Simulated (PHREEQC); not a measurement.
Make-up at 30 °C: 0.0033 mol SrCl2, 0.0069 mol CO2 and 0.0047 mol MgSO4 per kg of water. Closed to the air; pH follows from the charge balance.

Computed with PHREEQC (ion-association model, phreeqc.dat).

```
Quantity                       Value
--------------------  --------------
pH                              4.27
ionic strength        0.0225 mol/kgw
specific conductance      1640 µS/cm
```

| species | molality | activity | log γ |
|---|---|---|---|
| CO2 | 0.00683 | 0.00686 | 0.002 |
| Cl- | 0.00660 | 0.00568 | -0.065 |
| Mg+2 | 0.00370 | 0.00214 | -0.238 |
| SO4-2 | 0.00312 | 0.00176 | -0.248 |
| Sr+2 | 0.00273 | 0.00156 | -0.242 |
| MgSO4 | 0.000998 | 0.00100 | 0.002 |
| SrSO4 | 0.000567 | 0.000570 | 0.002 |
| HCO3- | 6.90e-5 | 5.99e-5 | -0.061 |

No solid was allowed to form. Examples of supersaturated solids here: Celestite. Others may be too. Complexes and solids missing from the database can't appear.
